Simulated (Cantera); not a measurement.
CF₄ + F₂ (fluorocarbon and chlorocarbon gases)

Input: 1 mol CF₄, 0.41 mol F₂, at 5.20 mbar.

Equilibrium computed with Cantera from the NASA thermochemical tables; the gas is ideal and each condensed phase is pure. Candidate condensed phases: C; 13 gas species. Gases not in the tables: C₂F₆ and larger saturated fluorocarbons. Rates play no part.

```
T (°C)  log p CF₄  log p F  log p CF₂  log p F₂  log p CF₃  log p CF  log p C₂F₄  log p C₂F₂
------  ---------  -------  ---------  --------  ---------  --------  ----------  ----------
827         -2.54    -2.65       <-14     -4.08       <-14      <-14        <-14        <-14
977         -2.54    -2.63       <-14     -4.98     -13.90      <-14        <-14        <-14
1127        -2.54    -2.63       <-14     -5.72     -11.47      <-14        <-14        <-14
1277        -2.54    -2.63     -12.04     -6.32      -9.51      <-14        <-14        <-14
1427        -2.54    -2.63      -9.33     -6.82      -7.90      <-14        <-14        <-14
1577        -2.54    -2.63      -7.06     -7.24      -6.55    -11.81        <-14        <-14
1727        -2.55    -2.63      -5.14     -7.59      -5.40     -8.78      -11.59      -14.05
1877        -2.63    -2.58      -3.65     -7.81      -4.54     -6.39       -9.12      -10.13
```
log p: log10 of the partial pressure in bar; nothing condenses.

From 827 °C to 1877 °C nothing is condensed. The main C-bearing gas is CF₄ throughout.
